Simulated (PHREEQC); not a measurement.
Synthetic water in mg/L, 25 °C, pH 3.14, pe 9.3: Na 402; K 12.4; Ca 401; Mg 26.4; Cl 301; S(6) as SO4 1610; Fe(3) 0.345; Cd 22.6; Sr 18.5; F 0.717; Mn(2) 1.89.

Cl is adjusted to close the charge balance.
Valence states are taken as typed.

Equilibrium calculation in PHREEQC: ion-association model, wateq4f.dat.

No solid was allowed to form.

### Question
What ionic strength does the model give?

### Answer
ionic strength 0.0531 mol/kgw.

### Question
In which forms is Fe present?

### Answer
FeSO4+ 41 %, FeF+2 29 %, FeOH+2 11 %, FeF2+ 9.3 %, Fe(SO4)2- 4.8 %, Fe(OH)2+ 2.8 % of the Fe.

The solution is supersaturated, for example in Celestite, Hematite (slow to form), so a real one may precipitate; this is no full list. Complexes and solids missing from the database can't appear. Fluoro complexes past AlF4- and FeF3 are missing from the database.
